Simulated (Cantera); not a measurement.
Input (Python, Cantera):

```python
import numpy as np
import cantera as ct

gas = ct.Solution("gri30.yaml")
gas.TPX = 475, 760000, {'CH4': 1, 'C2H6': 0.48, 'O2': 5.66, 'N2': 21.3, 'CO2': 1.5}
inlet = ct.Reservoir(gas, clone=True)
gas.equilibrate("HP")  # start burning
reactor = ct.IdealGasConstPressureReactor(gas, energy="on", clone=False)
exhaust = ct.Reservoir(gas, clone=True)
tau = [0.033, 0.014, 0.0059, 0.0025, 0.0011, 0.00045, 0.00019, 8e-05, 3.4e-05, 1.4e-05, 6.1e-06][0]
for a, b in ((inlet, reactor), (reactor, exhaust)):
    ct.MassFlowController(a, b, mdot=lambda t: reactor.mass / tau)
net = ct.ReactorNet([reactor])
show = ['CH4', 'C2H6', 'O2', 'H2O2', 'CH3', 'CH2O']

rows = []
print(f"{'tau/s':>10s}{'T/K':>9s}" + "".join(f"{s:>11s}" for s in show))
for tau in [0.033, 0.014, 0.0059, 0.0025, 0.0011, 0.00045, 0.00019, 8e-05, 3.4e-05, 1.4e-05, 6.1e-06]:
    net.initial_time = 0.0
    net.advance(30 * tau)
    before = gas.X
    net.advance(40 * tau)
    drift = np.max(np.abs(gas.X - before) / (gas.X + 1e-9))
    rows.append([gas.T, *gas[show].X, drift])
    print(f"{tau:10.3e}{gas.T:9.1f}" + "".join(f"{x:11.3e}" for x in gas[show].X))
```

It prints:

```
     tau/s      T/K        CH4       C2H6         O2       H2O2        CH3       CH2O
 3.300e-02   1807.9  6.258e-06  6.272e-07  6.562e-02  1.422e-07  1.595e-06  9.042e-07
 1.400e-02   1805.4  1.148e-05  1.228e-06  6.572e-02  1.965e-07  2.940e-06  1.709e-06
 5.900e-03   1801.1  2.080e-05  2.357e-06  6.590e-02  2.809e-07  5.285e-06  3.206e-06
 2.500e-03   1793.7  3.770e-05  4.455e-06  6.627e-02  4.041e-07  9.365e-06  6.028e-06
 1.100e-03   1781.5  6.808e-05  8.248e-06  6.694e-02  5.717e-07  1.631e-05  1.127e-05
 4.500e-04   1757.6  1.383e-04  1.691e-05  6.840e-02  8.364e-07  3.111e-05  2.356e-05
 1.900e-04   1707.6  3.390e-04  4.089e-05  7.186e-02  1.281e-06  6.688e-05  5.689e-05
 8.000e-05    475.0  3.340e-02  1.603e-02  1.890e-01 -5.621e-18  2.886e-23 -2.509e-17
 3.400e-05    475.0  3.340e-02  1.603e-02  1.890e-01 -1.495e-21  3.709e-23 -6.670e-21
 1.400e-05    475.0  3.340e-02  1.603e-02  1.890e-01 -9.440e-23  1.666e-23 -4.213e-22
 6.100e-06    475.0  3.340e-02  1.603e-02  1.890e-01 -5.963e-24  7.289e-24 -2.661e-23
```

Detailed kinetics in Cantera: GRI-Mech 3.0 (53 species, 325 reactions).
